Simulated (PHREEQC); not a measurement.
1 kg of water holding 0.18 mol/kgw MgSO4, 0.25 mol/kgw H3BO3, 0.042 mol/kgw MgCl2 and 0.11 mol/kgw KCl is evaporated at 25 °C; the solids stay in contact with the brine. The system is closed to CO2. The run lets Arcanite, Bischofite, Brucite, Carnallite, Epsomite, Hexahydrite, Kainite, Kieserite, Leonite, Misenite, Schoenite, Sylvite, Boric_acid,s, KB5O8:4H2O, K2B4O7:4H2O, MgCl2_4H2O precipitate or redissolve, and no other solid.

Equilibrium calculation in PHREEQC: Pitzer model, pitzer.dat.

```tsv
water left (kg)	ionic strength	water activity	Boric_acid,s (mol)	Kainite (mol)
1	0.956	0.986	0	0
0.8219	1.16	0.983	0	0
0.5552	1.72	0.976	0	0
0.4563	2.09	0.970	0	0
0.375	2.55	0.963	0	0
0.2534	3.77	0.946	0.0230	0
0.2082	4.59	0.936	0.0651	0
0.1711	5.59	0.923	0.0998	0
0.1156	8.27	___	___	0
0.09502	___	0.846	0.171	0
0.0762	10.9	0.814	___	0
0.04283	11.9	0.721	___	0
0.03212	12.7	0.648	0.238	0
0.02296	13.1	0.618	0.242	0.0432
0.0115	14.0	0.545	0.247	0.106
0.0115	14.0	0.545	0.247	0.106
```

Problem. Fill in the missing entries.

Solution. 
- 0.1156, water activity: 0.880
- 0.1156, Boric_acid,s (mol): 0.152
- 0.09502, ionic strength: 10.1
- 0.0762, Boric_acid,s (mol): 0.195
- 0.04283, Boric_acid,s (mol): 0.229

Complexes and solids missing from the database can't appear.
